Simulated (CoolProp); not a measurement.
A single-stage vapour-compression cycle with the fluid: evaporating at 322.15 K (dew point), condensing at 346.15 K (bubble point), superheat 5 K, subcooling 5 K, compressor efficiency 0.8, no pressure losses. The same conditions are run with several fluids, on thermodynamics alone (safety and materials aside).

Computed with CoolProp (reference Helmholtz-energy equation of state of each fluid (n-hexane: Thol 2019; R1234yf: Lemmon 2022; 1,2-dichloroethane: Thol 2015; R1234ze(Z): Akasaka 2019; R227EA: Lemmon 2016; neopentane: Lemmon 2006)).

Rank n-hexane, R1234yf, 1,2-dichloroethane, R1234ze(Z), R227EA, neopentane by cooling COP, highest first.

1,2-dichloroethane (10.4), n-hexane (10.1), R1234ze(Z) (9.91), neopentane (9.75), R227EA (8.78), R1234yf (8.58)

```
fluid               pressure ratio  discharge temperature (K)  refrigerating effect (kJ/kg)  volumetric capacity (kJ/m³)
------------------  --------------  -------------------------  ----------------------------  ---------------------------
n-hexane                      2.22                      346.2                           313                          532
R1234yf                       1.71                      352.4                          99.4                         7030
1,2-dichloroethane            2.41                      363.9                           322                          354
R1234ze(Z)                    1.91                      352.9                           169                         3030
R227EA                        1.78                      347.9                          76.5                         5370
neopentane                    1.82                      346.1                           244                         2490
```

The compression ends wet for: n-hexane; neopentane.
